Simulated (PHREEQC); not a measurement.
Make-up at 20 °C: 0.2 mol H2SO4, 0.0048 mol FeSO4 and 0.00023 mol Fe2(SO4)3 per kg of water. Closed to the air; pH follows from the charge balance.

Computed with PHREEQC (ion-association model, phreeqc.dat).

**Question.** Give the saturation index SI = log(IAP/K) of Goethite (FeOOH), Hematite (Fe2O3), Melanterite (FeSO4:7H2O), before anything precipitates. Which could form?

**Answer.** Goethite -2.71; Hematite -3.42; Melanterite -2.98. All of them are undersaturated. (pH 0.75.)

A positive SI says that a solid can form, not how fast.
